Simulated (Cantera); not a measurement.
Predominance diagram of Fe at 1525 K against the partial pressures of O2 and S2 (log10, bar). Cantera with NASA thermochemical tables; ideal gases at 1 bar, condensed phases pure. Candidates: Fe(γ), FeO(s), FeS(l), Fe2O3(s), Fe3O4(s). Only these pure phases compete in this equilibrium. FeO, FeS: taken at fixed stoichiometry.

```
log p(S2) \ log p(O2)
        columns: -21, -20, -19, -18, -17, -16, -15, -14, -13, -12, -11, -10, -9, -8, -7, -6, -5, -4, -3, -2, -1, 0
      0  A A A A A A A A A A A A A A B B B B B B B B
   -1.5  A A A A A A A A A A A A A C D B B B B B B B
   -2.9  A A A A A A A A A A A C C C D B B B B B B B
   -4.4  A A A A A A A A A A C C C C D D B B B B B B
   -5.8  E E E E E E E E E E C C C C D D D B B B B B
   -7.3  E E E E E E E E E E C C C C D D D D B B B B
   -8.7  E E E E E E E E E E C C C C D D D D B B B B
  -10.2  E E E E E E E E E E C C C C D D D D D B B B
  -11.6  E E E E E E E E E E C C C C D D D D D F B B
  -13.1  E E E E E E E E E E C C C C D D D D D F B B
  -14.5  E E E E E E E E E E C C C C D D D D D F F B
    -16  E E E E E E E E E E C C C C D D D D D F F F
```

A: FeS(l); B: out of reach (another gas would pass 10 bar, or a non-metal would condense); C: FeO(s); D: Fe3O4(s); E: Fe(γ); F: Fe2O3(s).
